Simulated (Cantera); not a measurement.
# Adiabatic ignition

An adiabatic, constant-volume homogeneous reactor starts with C2H4 : O2 : N2 = 1 : 6.67 : 25.1 (molar parts), at 1000 K and 1.01 bar.

Detailed kinetics in Cantera: GRI-Mech 3.0 (53 species, 325 reactions). GRI-Mech 3.0 was tuned for natural gas; its chemistry of ethylene as a main component is partial and can be far from experiment.

| t (s) | T (K) | P (bar) | x C2H4 | x O2 | x O | x H2 | x C2H2 | x HCO |
|---|---|---|---|---|---|---|---|---|
| 5.00e-6 | 1000 | 1.01 | 0.0305 | 0.204 | <1e-12 | 1.80e-12 | 1.80e-12 | <1e-12 |
| 1.85e-5 | 1000 | 1.01 | 0.0305 | 0.204 | <1e-12 | 6.68e-12 | 6.68e-12 | <1e-12 |
| 6.86e-5 | 1000 | 1.01 | 0.0305 | 0.204 | <1e-12 | 2.48e-11 | 2.48e-11 | <1e-12 |
| 0.000254 | 1000 | 1.01 | 0.0305 | 0.204 | <1e-12 | 9.17e-11 | 9.17e-11 | <1e-12 |
| 0.000941 | 1000 | 1.01 | 0.0305 | 0.204 | <1e-12 | 3.40e-10 | 3.40e-10 | <1e-12 |
| 0.00349 | 1000 | 1.01 | 0.0305 | 0.204 | <1e-12 | 1.26e-9 | 1.26e-9 | <1e-12 |
| 0.0129 | 1000 | 1.01 | 0.0305 | 0.204 | <1e-12 | 4.66e-9 | 4.66e-9 | <1e-12 |
| 0.0478 | 1000 | 1.01 | 0.0305 | 0.204 | <1e-12 | 1.73e-8 | 1.73e-8 | <1e-12 |
| 0.177 | 2311 | 2.35 | <1e-12 | 0.107 | 0.00114 | 0.000259 | <1e-12 | 7.24e-11 |
| 0.656 | 2303 | 2.34 | <1e-12 | 0.106 | 0.00108 | 0.000250 | <1e-12 | 6.64e-11 |
| 2.43 | 2303 | 2.34 | <1e-12 | 0.106 | 0.00108 | 0.000250 | <1e-12 | 6.64e-11 |
| 9.00 | 2303 | 2.34 | <1e-12 | 0.106 | 0.00108 | 0.000250 | <1e-12 | 6.64e-11 |
x: mole fraction; the columns are a selection and need not sum to one.

The time of steepest temperature rise is 0.125 s and the temperature at 9.00 s comes out as 2303 K. The equilibrium temperature comes out as 2303 K and the x(C2H4) at 9.00 s is <1e-12 (gas-phase equilibrium <1e-12). The x(O2) at 9.00 s is 0.106 (gas-phase equilibrium 0.106) and the x(O) at 9.00 s is 0.00108 (gas-phase equilibrium 0.00108).
